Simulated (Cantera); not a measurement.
Cantera run:

```python
import numpy as np
import cantera as ct

gas_names = """
    C CCL CCL2 CCL3 CCL4 CH CHCL CHCL3 CH2 CH2CL2 CH3 CH3CL CH4 C2 C2CL2 C2CL4 C2CL6 C2H C2HCL
    C2H2,acetylene C2H2,vinylidene C2H3,vinyl C2H4 C2H5 C2H6 C3 C3H3,propargyl C3H4,allene C3H4,propyne
    C3H4,cyclo- C3H5,allyl C3H6,propylene C3H6,cyclo- C3H7,n-propyl C3H7,i-propyl C3H8 C4 C4H2
    C4H4,1,3-cyclo- C4H6,butadiene C4H6,2-butyne C4H6,cyclo- C4H8,1-butene C4H8,cis2-buten
    C4H8,tr2-butene C4H8,isobutene C4H8,cyclo- C4H9,n-butyl C4H9,i-butyl C4H9,s-butyl C4H9,t-butyl
    C4H10,isobutane C4H10,n-butane C5 C5H6,1,3cyclo- C5H8,cyclo- C5H10,1-pentene C5H10,cyclo-
    C5H11,pentyl C5H11,t-pentyl C5H12,n-pentane C5H12,i-pentane CH3C(CH3)2CH3 C6H2 C6H5,phenyl C6H6
    C6H10,cyclo- C6H12,1-hexene C6H12,cyclo- C6H13,n-hexyl C7H7,benzyl C7H8 C7H14,1-heptene
    C7H15,n-heptyl C7H16,n-heptane C8H8,styrene C8H10,ethylbenz C8H16,1-octene C8H17,n-octyl
    C8H18,isooctane C8H18,n-octane C9H19,n-nonyl C10H8,naphthale C10H21,n-decyl C12H9,o-bipheny
    C12H10,bipheny CL CL2 H HCL H2
""".split()
cond_names = """
    C(gr) C6H6(L) C7H8(L) C8H18(L),n-octa
""".split()


def load(file, names, dense=False):
    # The tables refer to 1 bar. Condensed volumes are neglected.
    table = {s.name: s for s in ct.Species.list_from_file(file)}
    out = []
    for n in names:
        d = dict(table[n].input_data)
        d["thermo"] = dict(d["thermo"], **{"reference-pressure": 1e5})
        if dense:
            d["equation-of-state"] = {"model": "constant-volume", "density": "1e6 g/cm^3"}
        out.append(ct.Species.from_dict(d))
    return out


gas = ct.Solution(thermo="ideal-gas", species=load("nasa_gas.yaml", gas_names))
cond = {s.name: ct.Solution(thermo="fixed-stoichiometry", species=[s], name=s.name)
        for s in load("nasa_condensed.yaml", cond_names, dense=True)}
atoms = {
    'CH3Cl': {'C': 1, 'H': 3, 'CL': 1},
    'HCl': {'H': 1, 'CL': 1},
    'H2': {'H': 2},
}
top_T = {'C(gr)': 4500}  # K; cautious upper limits of use, not melting points


def equilibrate(T, P, feed):
    n = {}
    for name, mol in feed.items():
        for a, k in atoms[name].items():
            n[a] = n.get(a, 0.0) + k * mol
    gas.TPX = T, P, n
    mass = sum(n.values()) * gas.mean_molecular_weight
    gas.equilibrate("TP")
    valid = [c for c in cond.values() if c.min_temp <= T <= top_T.get(c.name, c.max_temp)]
    mix = ct.Mixture([(gas, mass / gas.mean_molecular_weight)] + [(c, 0.0) for c in valid])
    mix.T, mix.P = T, P
    mix.equilibrate("TP", solver="vcs", rtol=1e-11, max_steps=5000)
    return mix


results = []
feed = {'CH3Cl': 1, 'HCl': 2.1, 'H2': 1.4}  # mol
T = 1673  # K
for P in [1, 6.8, 46, 320, 2200, 15000, 100000]:
    mix = equilibrate(T, P, feed)
    results.append((T, P, feed, dict(zip(mix.species_names, mix.species_moles))))

top = {s: max(r[3][s] / sum(r[3][g] for g in gas_names) for r in results) for s in gas_names}
cols = sorted((s for s in top if top[s] > 1e-05), key=lambda s: -top[s])[:9]
seen = [c for c in cond_names if any(r[3].get(c, 0) > 1e-12 for r in results)]
print("log10 of partial pressures in bar; condensed amounts in mol")
print(f"{'P/Pa':>10s}" + "".join(f"{s[:9]:>10s}" for s in cols + seen))
for T, P, feed, n in results:
    ng = sum(n[g] for g in gas_names)
    print(f"{P:10.4g}" + "".join(f"{np.log10(max(n[s] / ng * P / 1e5, 1e-99)):10.3f}" for s in cols)
          + "".join(f"{n.get(c, 0):10.4g}" for c in seen))
```

Output:

```
log10 of partial pressures in bar; condensed amounts in mol
      P/Pa       HCL        H2         H        CL       CH4 C2H2,acet     C(gr)
         1    -5.277    -5.371    -6.629    -6.643   -13.657    -9.615    0.9997
       6.8    -4.428    -4.532    -6.209    -6.213   -11.979    -8.776    0.9997
        46    -3.590    -3.699    -5.793    -5.792   -10.314    -7.943    0.9997
       320    -2.745    -2.856    -5.371    -5.369    -8.627    -7.100    0.9997
      2200    -1.907    -2.018    -4.953    -4.949    -6.952    -6.262    0.9997
   1.5e+04    -1.073    -1.184    -4.536    -4.532    -5.284    -5.429    0.9995
     1e+05    -0.249    -0.361    -4.124    -4.120    -3.637    -4.605    0.9984
```

Method: chemical equilibrium by Gibbs-energy minimisation in Cantera with the NASA 1993 tables (ideal gas, pure condensed phases).
